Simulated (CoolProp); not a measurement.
A single-stage vapour-compression cycle with the fluid: evaporating at 252.15 K (dew point), condensing at 321.15 K (bubble point), superheat 2 K, subcooling 2 K, compressor efficiency 0.7, no pressure losses. The same conditions are run with several fluids, on thermodynamics alone (safety and materials aside).

The numbers come from the reference Helmholtz-energy equation of state of each fluid (R115: Lemmon 2016; R410A: Lemmon 2003; R1233zd(E): Akasaka 2022; R125: Lemmon 2005; 1-butene: Lemmon 2005; R11: Jacobsen 1992) in CoolProp. Blends and air are pseudo-pure fits.

```tsv
fluid	cooling COP	pressure ratio	discharge temperature (K)	refrigerating effect (kJ/kg)	volumetric capacity (kJ/m³)
R115	1.34	7.40	325.2	47.7	803
R410A	1.63	7.63	375.9	138	[?]
R1233zd(E)	1.95	[?]	348.6	136	149
R125	1.32	7.46	337.7	60.2	1220
1-butene	1.92	10.3	349.8	257	[?]
R11	2.07	14.9	373.2	140	[?]
```

Problem. Complete the blanks.

Solution. 
- R410A, volumetric capacity (kJ/m³): 2030
- R1233zd(E), pressure ratio: 15.7
- 1-butene, volumetric capacity (kJ/m³): 386
- R11, volumetric capacity (kJ/m³): 137
